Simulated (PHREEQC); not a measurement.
Part of a PHREEQC output (ion-association model, phreeqc.dat) (species under 1e-09 mol/kgw left out):

```
Initial solution 1.

-----------------------------Solution composition------------------------------

	Elements           Molality       Moles

	F                 1.540e-01   1.540e-01
	Na                7.200e-02   7.200e-02

----------------------------Description of solution----------------------------

                                       pH  =   2.964      Charge balance
                                       pe  =   4.000
    Specific Conductance (µS/cm,  20°C)  = 5412
                        Density (g/cm³)  =   1.00189
                               Volume (L)  =   1.00277
                        Activity of water  =   0.996
                 Ionic strength (mol/kgw)  =   7.183e-02
                       Mass of water (kg)  =   1.000e+00
                 Total alkalinity (eq/kg)  =  -8.200e-02
                       Temperature (°C)  =  20.00
                  Electrical balance (eq)  =  -6.558e-10
 Percent error, 100*(Cat-|An|)/(Cat+|An|)  =  -0.00
                               Iterations  =   7
                                  Total H  = 1.110944e+02
                                  Total O  = 5.550622e+01

----------------------------Distribution of species----------------------------

                                               Log       Log       Log    mole V
   Species          Molality    Activity  Molality  Activity     Gamma  cm³/mol

   H+              1.292e-03   1.086e-03    -2.889    -2.964    -0.076      0.00
   H2O             5.551e+01   9.964e-01     1.744    -0.002     0.000     18.05
F             1.540e-01
   HF              6.659e-02   6.770e-02    -1.177    -1.169     0.007     12.26
   F-              5.771e-02   4.545e-02    -1.239    -1.342    -0.104     -1.17
   HF2-            1.412e-02   1.132e-02    -1.850    -1.946    -0.096     22.02
   NaF             1.462e-03   1.486e-03    -2.835    -2.828     0.007      7.06
Na            7.200e-02
   Na+             7.054e-02   5.682e-02    -1.152    -1.245    -0.094     -1.43
   NaF             1.462e-03   1.486e-03    -2.835    -2.828     0.007      7.06

------------------------------Saturation indices-------------------------------

  Phase               SI** log IAP   log K(293 K,   1 atm)

  H2(g)           -13.97    -17.06   -3.09  H2
  H2O(g)           -1.64     -0.00    1.63  H2O
  O2(g)           -57.06    -59.91   -2.85  O2

**For a gas, SI = log10(fugacity). Fugacity = pressure * phi / 1 atm.
  For ideal gases, phi = 1.
```

### Question
What share of the F does its main species hold, and what mean charge does dissolved F carry?

### Answer
HF holds 43 % of the F; over all its species the charge per F is -0.47.

Precipitation was switched off in this run. Rows of some solids may be left out of the saturation table. The pe isn't typed and stays at its default of 4, so the indices of metals, sulfur and redox gases mean little. The printed conductance leaves out ions that have no diffusion coefficient in the database.
